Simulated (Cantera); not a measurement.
Input (Python, Cantera):

```python
import numpy as np
import cantera as ct

gas = ct.Solution("gri30.yaml")
gas.TPX = 625, 74000, {'C2H4': 1, 'O2': 2.5, 'N2': 9.4, 'CO2': 0.26}
inlet = ct.Reservoir(gas, clone=True)
gas.equilibrate("HP")  # start burning
reactor = ct.IdealGasConstPressureReactor(gas, energy="on", clone=False)
exhaust = ct.Reservoir(gas, clone=True)
tau = [0.072, 0.034, 0.016, 0.0072, 0.0034, 0.0016, 0.00073, 0.00034, 0.00016, 7.3e-05, 3.4e-05, 1.6e-05][0]
for a, b in ((inlet, reactor), (reactor, exhaust)):
    ct.MassFlowController(a, b, mdot=lambda t: reactor.mass / tau)
net = ct.ReactorNet([reactor])
show = ['C2H4', 'O2', 'CO2', 'H2O', 'CH2O', 'N2O', 'H2O2']

rows = []
print(f"{'tau/s':>10s}{'T/K':>9s}" + "".join(f"{s:>11s}" for s in show))
for tau in [0.072, 0.034, 0.016, 0.0072, 0.0034, 0.0016, 0.00073, 0.00034, 0.00016, 7.3e-05, 3.4e-05, 1.6e-05]:
    net.initial_time = 0.0
    net.advance(30 * tau)
    before = gas.X
    net.advance(40 * tau)
    drift = np.max(np.abs(gas.X - before) / (gas.X + 1e-9))
    rows.append([gas.T, *gas[show].X, drift])
    print(f"{tau:10.3e}{gas.T:9.1f}" + "".join(f"{x:11.3e}" for x in gas[show].X))
```

Result:

```
     tau/s      T/K       C2H4         O2        CO2        H2O       CH2O        N2O       H2O2
 7.200e-02   2459.5  9.847e-07  3.480e-03  9.500e-02  1.251e-01  2.041e-07  1.084e-07  4.182e-08
 3.400e-02   2445.5  1.934e-06  4.069e-03  9.406e-02  1.242e-01  3.795e-07  1.072e-07  4.436e-08
 1.600e-02   2421.5  3.678e-06  5.041e-03  9.248e-02  1.227e-01  6.649e-07  1.015e-07  4.806e-08
 7.200e-03   2382.8  7.038e-06  6.558e-03  9.001e-02  1.203e-01  1.138e-06  9.005e-08  5.362e-08
 3.400e-03   2334.6  1.282e-05  8.372e-03  8.712e-02  1.173e-01  1.849e-06  7.754e-08  6.128e-08
 1.600e-03   2279.0  2.378e-05  1.039e-02  8.400e-02  1.140e-01  3.075e-06  6.752e-08  7.220e-08
 7.300e-04   2220.3  4.690e-05  1.254e-02  8.083e-02  1.107e-01  5.505e-06  6.105e-08  8.705e-08
 3.400e-04   2167.3  9.542e-05  1.476e-02  7.771e-02  1.079e-01  1.039e-05  5.755e-08  1.044e-07
 1.600e-04   2118.7  2.047e-04  1.762e-02  7.388e-02  1.058e-01  2.093e-05  5.552e-08  1.255e-07
 7.300e-05   2059.4  5.062e-04  2.294e-02  6.716e-02  1.041e-01  4.808e-05  5.309e-08  1.629e-07
 3.400e-05   1940.6  1.712e-03  3.667e-02  5.305e-02  9.982e-02  1.387e-04  4.347e-08  2.946e-07
 1.600e-05    625.0  7.599e-02  1.900e-01  1.976e-02  4.597e-16  3.841e-17  1.124e-22  2.892e-18
```

Detailed kinetics in Cantera: GRI-Mech 3.0 (53 species, 325 reactions). GRI-Mech 3.0 was tuned for natural gas; its chemistry of ethylene as a main component is partial and can be far from experiment.
